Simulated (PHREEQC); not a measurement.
Ultrapure water in contact with air or piping: an equilibrium model

Synthetic water in mg/L, 25 °C, pH 5.98, pe 11:

| constituent | mg/L |
|---|---|
| Na | 0.38 |
| K | 0.385 |
| Ca | 0.561 |
| Mg | 0.0246 |
| Cl | 0.96 |
| S(6) as SO4 | 0.442 |
| Alkalinity as HCO3 | 1.22 |
| Cu(2) | 0.00754 |
| Zn | 0.00069 |
| Ba | 0.00147 |
| Br | 0.0829 |
| Sr | 0.00081 |
| F | 0.00262 |

Valence states are taken as typed.

Model: ion-association model, wateq4f.dat, run in PHREEQC.

Each row changes one thing in this solution. This is a speciation only: nothing precipitates in the calculation.

| case | CO2 (mol/kgw) | HCO3- (mol/kgw) | Cu+2 (mol/kgw) | CaSO4 (mol/kgw) | CaHCO3+ (mol/kgw) | Cu(OH)2 (mol/kgw) | SI of Tenorite (CuO) | SI of Barite (BaSO4) |
|---|---|---|---|---|---|---|---|---|
| as made | 4.90e-5 | 2.10e-5 | 1.14e-7 | 1.18e-8 | 3.60e-9 | 2.08e-9 | -2.62 | -3.38 |
| pH from 5.98 to 5.5 at the same alkalinity | 0.000163 | 2.32e-5 | 1.17e-7 | 1.18e-8 | 3.97e-9 | 2.34e-10 | -3.57 | -3.38 |
| Ba from 0.00147 to 0.00441 mg/L | 4.90e-5 | 2.10e-5 | 1.14e-7 | 1.18e-8 | 3.60e-9 | 2.08e-9 | -2.62 | -2.90 |
| F from 0.00262 to 0.00524 mg/L | 4.90e-5 | 2.10e-5 | 1.14e-7 | 1.18e-8 | 3.60e-9 | 2.08e-9 | -2.62 | -3.38 |
| all concentrations times 3 at the same typed pH | 0.000141 | 6.10e-5 | 3.32e-7 | 9.96e-8 | 3.03e-8 | 5.90e-9 | -2.17 | -2.45 |
